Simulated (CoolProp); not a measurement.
A single-stage vapour-compression cycle with the fluid: evaporating at 224.15 K (dew point), condensing at 268.15 K (bubble point), superheat 2 K, subcooling 2 K, compressor efficiency 0.9, no pressure losses. The same conditions are run with several fluids, on thermodynamics alone (safety and materials aside).

The numbers come from the reference Helmholtz-energy equation of state of each fluid (R142b: Lemmon 2006; R1123: Akasaka 2020; R22: Kamei 1995; R507A: Lemmon 2003; C3F8 (R218): Lemmon 2006; hydrogen chloride: Thol 2018) in CoolProp. Blends and air are pseudo-pure fits.

```csv
fluid,cooling COP,pressure ratio,discharge temperature (K),refrigerating effect (kJ/kg),volumetric capacity (kJ/m³)
R142b,3.99,8.36,___,196,___
R1123,3.74,___,292.2,161,___
R22,3.90,___,312.4,___,620
R507A,3.78,5.86,___,146,726
C3F8 (R218),3.45,6.24,268.2,68.9,402
hydrogen chloride,3.58,4.14,347.0,326,3790
```

Question: Complete the blanks.

Answer: 
- R142b, discharge temperature (K): 293.5
- R142b, volumetric capacity (kJ/m³): 151
- R1123, pressure ratio: 5.10
- R1123, volumetric capacity (kJ/m³): 1350
- R22, pressure ratio: 6.21
- R22, refrigerating effect (kJ/kg): 193
- R507A, discharge temperature (K): 284.0

The compression ends wet for: C3F8 (R218).
